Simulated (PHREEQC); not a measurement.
Dissolve 0.0038 mol Cu(BF4)2, 0.042 mol HBF4 and 0.0034 mol Na2SO4 per kg of water at 81 °C. Closed to the air; pH follows from the charge balance.

Model: ion-association model, wateq4f.dat, run in PHREEQC.

Problem. Give the saturation index SI = log(IAP/K) of Chalcanthite (CuSO4:5H2O), CuF2:2H2O (CuF2:2H2O), Tenorite (CuO), before anything precipitates. Which could form?

Solution. Chalcanthite -4.02; CuF2:2H2O -5.16; Tenorite -5.54. All of them are undersaturated. (pH 1.55.)

At this temperature some constants are extrapolated from 25 °C, and those without enthalpy data are left unchanged. Real BF4- forms and hydrolyses slowly; the run takes it at equilibrium.
